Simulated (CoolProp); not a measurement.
The fluid at 293.15 K and 0.0517 MPa expands adiabatically to 0.00888 MPa with isentropic efficiency 0.7. The same conditions are run with several fluids, on thermodynamics alone (safety and materials aside).

Computed with CoolProp (reference Helmholtz-energy equation of state of each fluid (isobutene: Lemmon 2005; R407C: Lemmon 2003; CHF3 (R23): Penoncello 2003; R227EA: Lemmon 2016; ethane: Bücker 2006)). Blends and air are pseudo-pure fits.

**Question.** Rank isobutene, R407C, CHF3 (R23), R227EA, ethane by work (kJ/kg), highest first.

**Answer.** ethane (86.1), isobutene (48.7), CHF3 (R23) (36.8), R407C (31.1), R227EA (16.6)

```
fluid       final temperature (K)  final density (kg/m³)
----------  ---------------------  ---------------------
isobutene                   259.5                  0.232
R407C                       252.3                  0.366
CHF3 (R23)                  238.6                  0.314
R227EA                      270.9                  0.673
ethane                      239.7                  0.134
```
